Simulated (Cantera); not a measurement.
Cantera run:

```python
import numpy as np
import cantera as ct

gas_names = """
    NO
""".split()
cond_names = """
    CrN(s) Cr2O3(s) Cr2O3(L) Cr2N(s)
""".split()


# ... load() reads the species with a 1 bar reference pressure and builds the phases ...
species = {s.name: s for s in load("nasa_gas.yaml", gas_names) + load("nasa_condensed.yaml", cond_names)}
# Each term lists the table entries of one substance; the one whose range holds T is used.
reactions = {
    '8 CrN + Cr2O3 = 5 Cr2N + 3 NO(g)':
        [(-8, ['CrN(s)']), (-1, ['Cr2O3(s)', 'Cr2O3(L)']), (5, ['Cr2N(s)']), (3, ['NO'])],
}


def pick(names, T):
    return next(species[n] for n in names if species[n].thermo.min_temp <= T <= species[n].thermo.max_temp)


results = []
for label, terms in reactions.items():
    print(label)
    print("     T/K   dH/kJ  dS/(J/K)   dG/kJ   log10 K")
    for T in [575, 725, 875, 1025, 1175, 1325, 1475, 1625, 1775]:
        used = [(nu, pick(names, T)) for nu, names in terms]
        dH = sum(nu * s.thermo.h(T) for nu, s in used) / 1e6
        dS = sum(nu * s.thermo.s(T) for nu, s in used) / 1e3
        dG = dH - T * dS / 1e3
        logK = -dG * 1e6 / (ct.gas_constant * T * np.log(10))
        results.append((label, T, dH, dS, dG, logK, [s.name for _, s in used]))
        print(f"{T:8g} {dH:8.1f} {dS:8.1f} {dG:8.1f} {logK:8.2f}")
```

Output:

```
8 CrN + Cr2O3 = 5 Cr2N + 3 NO(g)
     T/K   dH/kJ  dS/(J/K)   dG/kJ   log10 K
     575   1704.9    541.8   1393.4  -126.58
     725   1701.0    535.7   1312.6   -94.57
     875   1698.6    532.7   1232.5   -73.58
    1025   1698.5    532.5   1152.7   -58.74
    1175   1700.3    534.1   1072.7   -47.69
    1325   1703.9    537.0    992.4   -39.12
    1475   1709.5    541.0    911.5   -32.28
    1625   1716.9    545.7    830.0   -26.68
    1775   1726.0    551.1    747.8   -22.01
```

Standard-state values (1 bar) from the NASA 1993 polynomials, evaluated with Cantera. Condensed species are held in their standard states even where they would react or evaporate.
